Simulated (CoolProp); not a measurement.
Acetone at 293.15 K and 6.92 MPa is throttled through a valve to 2.49 MPa with no heat exchange. Each further row changes one setting.

Computed with CoolProp (reference Helmholtz-energy equation of state, Lemmon 2006). It is a short technical equation, of lower accuracy than the large ones.

```
case                       temperature change (K)  final density (kg/m³)
-------------------------  ----------------------  ---------------------
as stated                                       …                      …
outlet pressure 0.747 MPa                       …                      …
outlet pressure 3.24 MPa                        …                      …
```

Some entries are withheld; supply them.


- as stated, temperature change (K): +1.6
- as stated, final density (kg/m³): 791
- outlet pressure 0.747 MPa, temperature change (K): +2.2
- outlet pressure 0.747 MPa, final density (kg/m³): 788
- outlet pressure 3.24 MPa, temperature change (K): +1.3
- outlet pressure 3.24 MPa, final density (kg/m³): 792
